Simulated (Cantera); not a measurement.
Thermodynamics of silicon oxide and oxynitride deposition, feed Si2H6 + N2O

Input: 1 mol Si2H6, a varied amount of N2O, at 0.0133 bar.

Cantera equilibrium calculation (NASA polynomials, part measured and part estimated; ideal gas, pure solids and liquids). Candidate condensed phases: H2O, Si, SiO2, Si2N2O, Si3N4; 35 gas species. The feed counts by its element totals alone. Mutual solubility and eutectic melting of coexisting phases are not modelled. The tables hold silica as quartz up to 1696 K and as liquid above; real silica turns to tridymite and cristobalite and melts near 1996 K. Equilibrium is a limit: real reactors are often held back by kinetics, nucleation or transport.

### Question
Map the stable condensed phases over T = 1375, 1425, 1475, 1525, 1575, 1625, 1675, 1725, 1775, 1825, 1875, 1925, 1975 K and n(N2O) in mol = 1.3, 2.6, 3.9, 5.2, 6.5, 7.8, 9.1, 10.

### Answer
```
T in K \ n(N2O) in mol
         1.3 2.6 3.9 5.2 6.5 7.8 9.1  10
   1975    A   B   B   B   B   B   B   B
   1925    A   B   B   B   B   B   B   B
   1875    A   B   B   B   B   B   B   B
   1825    C   B   B   B   B   B   B   B
   1775    D   B   B   B   B   B   B   B
   1725    D   E   B   B   B   B   B   B
   1675    E   E   B   B   B   B   B   B
   1625    E   E   B   B   B   B   B   B
   1575    E   E   E   B   B   B   B   B
   1525    E   E   E   B   B   B   B   B
   1475    E   E   E   B   B   B   B   B
   1425    E   E   E   B   B   B   B   B
   1375    E   E   E   B   B   B   B   B
```
A: Si; B: SiO2; C: Si + Si2N2O; D: Si2N2O; E: SiO2 + Si2N2O.
